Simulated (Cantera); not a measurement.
Cantera with NASA thermochemical tables; ideal gases at 1 bar, condensed phases pure. Values are per mole of reaction as written; species without (g) are pure solids or liquids, kept so even where they would boil at 1 bar.

Problem. Between 300 and 1375 K, where is each reaction favourable under standard conditions?
- 4 CrN + 3 O2(g) ⇌ 2 Cr2O3 + 4 N(g)

Solution. 
- 4 CrN + 3 O2(g) ⇌ 2 Cr2O3 + 4 N(g): ΔG° is 87 kJ at 300 K and 52 kJ at 1375 K; it stays positive (K < 1). ΔH° is 114 kJ and ΔS° 45 J/K at 1375 K.
